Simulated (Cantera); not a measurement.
A perfectly stirred reactor is fed with C2H6 : O2 : N2 = 1 : 2.06 : 7.21 (molar parts), equivalence ratio 1.7, at 750 Torr; it is adiabatic with a 648 K inlet, and is followed from long to short residence time, starting on the burning branch (τ in s: 0.074, 0.032, 0.014, 0.006, 0.0026, 0.0011, 0.00049, 0.00021, 9.2e-05, 4e-05, 1.7e-05, 7.5e-06).

Cantera simulation using GRI-Mech 3.0 (53 species, 325 reactions); the numbers are that mechanism's predictions, not measurements.

Q: What does this change do: pressure from 750 Torr to 7500 Torr?

A: 
```csv
quantity,before,after
"blow-out, bracketed by the residence times tried","burning at 0.210 ms, out at 92.0 µs","burning at 40.0 µs, out at 17.0 µs"
x(C2H6) at τ = 74.0 ms,9.72e-7,3.56e-7
x(O2) at τ = 74.0 ms,7.12e-5,2.99e-5
x(CH2CO) at τ = 74.0 ms,1.11e-6,9.62e-7
x(H2O) at τ = 74.0 ms,0.139,0.140
x(CO2) at τ = 74.0 ms,0.0342,0.0343
x(C2H6) at τ = 0.490 ms,0.000121,5.40e-5
x(O2) at τ = 0.490 ms,0.00462,0.00260
x(CH2CO) at τ = 0.490 ms,6.19e-5,8.29e-5
x(H2O) at τ = 0.490 ms,0.146,0.156
x(CO2) at τ = 0.490 ms,0.0331,0.0389
```

Q: What does this change do: inlet temperature 648 to 673 K?

A: 
```json
[
 {"quantity": "blow-out, bracketed by the residence times tried", "before": "burning at 0.210 ms, out at 92.0 µs", "after": "burning at 0.210 ms, out at 92.0 µs"},
 {"quantity": "x(C2H6) at τ = 74.0 ms", "before": "9.72e-7", "after": "8.57e-7"},
 {"quantity": "x(O2) at τ = 74.0 ms", "before": "7.12e-5", "after": "6.42e-5"},
 {"quantity": "x(CH2CO) at τ = 74.0 ms", "before": "1.11e-6", "after": "9.03e-7"},
 {"quantity": "x(H2O) at τ = 74.0 ms", "before": "0.139", "after": "0.139"},
 {"quantity": "x(CO2) at τ = 74.0 ms", "before": "0.0342", "after": "0.0340"},
 {"quantity": "x(C2H6) at τ = 0.490 ms", "before": "0.000121", "after": "0.000108"},
 {"quantity": "x(O2) at τ = 0.490 ms", "before": "0.00462", "after": "0.00425"},
 {"quantity": "x(CH2CO) at τ = 0.490 ms", "before": "6.19e-5", "after": "5.48e-5"},
 {"quantity": "x(H2O) at τ = 0.490 ms", "before": "0.146", "after": "0.145"},
 {"quantity": "x(CO2) at τ = 0.490 ms", "before": "0.0331", "after": "0.0330"}
]
```
